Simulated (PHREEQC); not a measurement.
**Brackish or sea water: speciation**

Model water analysis in mg/kgw, 20 °C, pH 6.14, pe 8.3:

```tsv
constituent	mg/kgw
Na	13300
K	1.62
Ca	1010
Mg	285
Cl	19400
S(6) as SO4	5580
Alkalinity as HCO3	5.27e-06
Ba	2.75
Sr	76.6
Si as SiO2	4.47
```

Valence states are taken as typed.

Equilibrium calculation in PHREEQC: ion-association model, phreeqc.dat.

The ionic strength comes out as 0.690 mol/kgw, the activity of water comes out as 0.980 and the specific conductance comes out as 45900 µS/cm. The density is 1.027 g/cm³. The charge-balance error is -0.7 %.

```
species  molality  activity   log γ
-------  --------  --------  ------
Na+         0.561     0.404  -0.142
Cl-         0.547     0.346  -0.200
SO4-2      0.0331   0.00603  -0.739
Ca+2       0.0206   0.00520  -0.598
NaSO4-     0.0175    0.0118  -0.170
Mg+2      0.00896   0.00261  -0.535
CaSO4     0.00458   0.00537   0.069
MgSO4     0.00277   0.00324   0.069
Sr+2     0.000709  0.000175  -0.608
```

Precipitation was switched off in this run. Examples of supersaturated solids here: Barite, Celestite. Others may be too. Species that the database lacks are ignored.
